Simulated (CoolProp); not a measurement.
The fluid at 339.1 K and 7.29 MPa is throttled through a valve to 1.46 MPa with no heat exchange. The same conditions are run with several fluids, on thermodynamics alone (safety and materials aside).

Model: reference Helmholtz-energy equation of state of each fluid (R1336mzz(Z): McLinden 2020; tetradecamethylhexasiloxane (MD4M): Thol 2019; 1-butene: Lemmon 2005; R227EA: Lemmon 2016; n-nonane: Lemmon 2006), in CoolProp.

Rank R1336mzz(Z), tetradecamethylhexasiloxane (MD4M), 1-butene, R227EA, n-nonane by temperature change (K), highest first.

tetradecamethylhexasiloxane (MD4M) (+2.4), n-nonane (+2.2), R1336mzz(Z) (+0.9), 1-butene (+0.5), R227EA (-1.6)

```
fluid                               final density (kg/m³)
----------------------------------  ---------------------
R1336mzz(Z)                                          1250
tetradecamethylhexasiloxane (MD4M)                    847
1-butene                                              533
R227EA                                               1190
n-nonane                                              681
```
